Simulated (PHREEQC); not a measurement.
Part of a PHREEQC output (Pitzer model, pitzer.dat) (species under 1e-09 mol/kgw left out):

```
Initial solution 1.

-----------------------------Solution composition------------------------------

	Elements           Molality       Moles

	B                 1.800e-02   1.800e-02
	Na                9.000e-03   9.000e-03
	S(6)              1.700e+00   1.700e+00

----------------------------Description of solution----------------------------

                                       pH  =  -0.491      Charge balance
                                       pe  =   4.000
    Specific Conductance (µS/cm,  25°C)  = 409554
                        Density (g/cm³)  =   1.09565
                               Volume (L)  =   1.06608
                        Activity of water  =   0.929
                 Ionic strength (mol/kgw)  =   2.548e+00
                       Mass of water (kg)  =   1.000e+00
                 Total alkalinity (eq/kg)  =  -3.391e+00
                       Temperature (°C)  =  25.00
                  Electrical balance (eq)  =   3.119e-09
 Percent error, 100*(Cat-|An|)/(Cat+|An|)  =   0.00
                               Iterations  =  26
                         Gamma iterations  =   6
                      Osmotic coefficient  =   1.07011
                         Density of water  =   0.99704
                                  Total H  = 1.144574e+02
                                  Total O  = 6.236022e+01

----------------------------Distribution of species----------------------------

                                                    MacInnes  MacInnes
                                MacInnes       Log       Log       Log    mole V
   Species          Molality    Activity  Molality  Activity     Gamma  cm³/mol

   H+              2.115e+00   3.097e+00     0.325     0.491     0.166      0.00
   H2O             5.551e+01   9.286e-01     1.744    -0.032     0.000     18.07
B             1.800e-02
   B(OH)3          1.800e-02   1.825e-02    -1.745    -1.739     0.006     39.23
Na            9.000e-03
   Na+             9.000e-03   1.012e-02    -2.046    -1.995     0.051      0.34
S(6)          1.700e+00
   HSO4-           1.276e+00   9.334e-01     0.106    -0.030    -0.136     41.53
   SO4-2           4.240e-01   3.164e-03    -0.373    -2.500    -2.127     22.18

------------------------------Saturation indices-------------------------------

  Phase               SI** log IAP   log K(298 K,   1 atm)

  Borax           -24.55    -12.09   12.46  Na2(B4O5(OH)4):8H2O
  Boric_acid,s     -1.71     -1.74   -0.03  B(OH)3
  H2O(g)           -1.53     -0.03    1.50  H2O
  Mirabilite       -5.57     -6.81   -1.24  Na2SO4:10H2O
  NaB5O8:5H2O     -17.01    -11.12    5.89  NaB5O8:5H2O
  NaBO2:4H2O      -13.89     -4.32    9.57  NaBO2:4H2O
  Thenardite       -6.19     -6.49   -0.30  Na2SO4

**For a gas, SI = log10(fugacity). Fugacity = pressure * phi / 1 atm.
  For ideal gases, phi = 1.
```

Question: What share of the S does its main species hold, and what mean charge does dissolved S carry?

Answer: HSO4- holds 75 % of the S; over all its species the charge per S is -1.25.

This is a speciation only: nothing precipitates in the calculation. Complexes and solids missing from the database can't appear. In brines, pH and single-ion activities rest on the MacInnes convention. Rows of some solids may be left out of the saturation table. The pe isn't typed and stays at its default of 4, so the indices of metals, sulfur and redox gases mean little.
